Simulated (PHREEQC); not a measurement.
## Reverse-osmosis reject (model solution)

Synthetic water in mg/kgw, 25 °C, pH 6.73, pe 8.4: Na 573; K 26.8; Ca 124; Mg 17.7; Cl 116; S(6) as SO4 845; Alkalinity as HCO3 807; Li 0.0824; Ba 2.75.

Valence states are taken as typed.

Computed with PHREEQC (ion-association model, wateq4f.dat).

No solid was allowed to form.

Question: Predict the ionic strength, charge-balance error.

Answer: ionic strength 0.0410 mol/kgw; charge-balance error -1.3 %.

Question: In which forms is S present?

Answer: SO4-2 84 %, CaSO4 8.7 %, NaSO4- 5.0 %, MgSO4 2.3 % of the S.

Saturation is exceeded, for instance for Barite; the values hold only as long as no solid forms.
